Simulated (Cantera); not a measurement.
A perfectly stirred reactor is fed with C2H4 : O2 : N2 = 0.024 : 0.0018 : 1 (molar parts), at 1.00 atm; it is held at 1575 K, and followed from long to short residence time.

Computed with Cantera and GRI-Mech 3.0 (53 species, 325 reactions). GRI-Mech 3.0 was tuned for natural gas; its chemistry of ethylene as a main component is partial and can be far from experiment. GRI-Mech 3.0 stops at C3 and has no aromatics, soot or wall deposition, so with more carbon than oxygen in the feed, carbon stays in small species such as C2H2 where larger ones or solid carbon would form.

Question: Predict: x(C2H4) at τ = 0.410 s; x(O2) at τ = 0.410 s; x(CH4) at τ = 0.410 s; x(CH2O) at τ = 0.410 s; x(C2H4) at τ = 40.0 ms; x(O2) at τ = 40.0 ms; x(HCO) at τ = 40.0 ms; x(CH4) at τ = 40.0 ms; x(CH2O) at τ = 40.0 ms.

Answer: 
```
Property                  Result
----------------------  --------
x(C2H4) at τ = 0.410 s  0.000235
x(O2) at τ = 0.410 s     4.19e-5
x(CH4) at τ = 0.410 s   0.000868
x(CH2O) at τ = 0.410 s   5.82e-8
x(C2H4) at τ = 40.0 ms  0.000828
x(O2) at τ = 40.0 ms    0.000154
x(HCO) at τ = 40.0 ms    1.43e-9
x(CH4) at τ = 40.0 ms   0.000815
x(CH2O) at τ = 40.0 ms   3.45e-7
```
